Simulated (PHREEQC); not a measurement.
PHREEQC input (ion-association model, phreeqc.dat):

```
SOLUTION 1
  temp 20
  units mol/kgw
  pH 7 charge
  P 0.21
  K 0.21
  Cl 0.018
END
```

Output (species under 1e-08 mol/kgw left out):

```
Initial solution 1.

-----------------------------Solution composition------------------------------

	Elements           Molality       Moles

	Cl                1.800e-02   1.800e-02
	K                 2.100e-01   2.100e-01
	P                 2.100e-01   2.100e-01

----------------------------Description of solution----------------------------

                                       pH  =   3.050      Charge balance
                                       pe  =   4.000
    Specific Conductance (µS/cm,  20°C)  = 16312
                        Density (g/cm³)  =   1.01763
                               Volume (L)  =   1.01140
                        Activity of water  =   0.993
                 Ionic strength (mol/kgw)  =   2.111e-01
                       Mass of water (kg)  =   1.000e+00
                 Total alkalinity (eq/kg)  =  -1.800e-02
                       Temperature (°C)  =  20.00
                  Electrical balance (eq)  =  -4.317e-16
 Percent error, 100*(Cat-|An|)/(Cat+|An|)  =  -0.00
                               Iterations  =  11
                                  Total H  = 1.114504e+02
                                  Total O  = 5.634622e+01

----------------------------Distribution of species----------------------------

                                               Log       Log       Log    mole V
   Species          Molality    Activity  Molality  Activity     Gamma  cm³/mol

   H+              1.119e-03   8.919e-04    -2.951    -3.050    -0.099      0.00
   H2O             5.551e+01   9.925e-01     1.744    -0.003     0.000     18.05
Cl            1.800e-02
   Cl-             1.800e-02   1.284e-02    -1.745    -1.891    -0.147     18.29
K             2.100e-01
   K+              2.100e-01   1.490e-01    -0.678    -0.827    -0.149      9.18
   KHPO4-          3.795e-06   2.825e-06    -5.421    -5.549    -0.128     39.10
P             2.100e-01
   H2PO4-          1.930e-01   1.437e-01    -0.714    -0.843    -0.128     33.93
   H3PO4           1.692e-02   1.776e-02    -1.772    -1.751     0.021     47.12
   HPO4-2          3.297e-05   9.723e-06    -4.482    -5.012    -0.530      8.40
   KHPO4-          3.795e-06   2.825e-06    -5.421    -5.549    -0.128     39.10

------------------------------Saturation indices-------------------------------

  Phase               SI** log IAP   log K(293 K,   1 atm)

  H2(g)           -14.14    -17.23   -3.09  H2
  H2O(g)           -1.64     -0.00    1.63  H2O
  O2(g)           -56.72    -59.57   -2.85  O2
  Sylvite          -3.59     -2.72    0.87  KCl

**For a gas, SI = log10(fugacity). Fugacity = pressure * phi / 1 atm.
  For ideal gases, phi = 1.
```

No solid was allowed to form. Rows of some solids may be left out of the saturation table. The pe isn't typed and stays at its default of 4, so the indices of metals, sulfur and redox gases mean little.
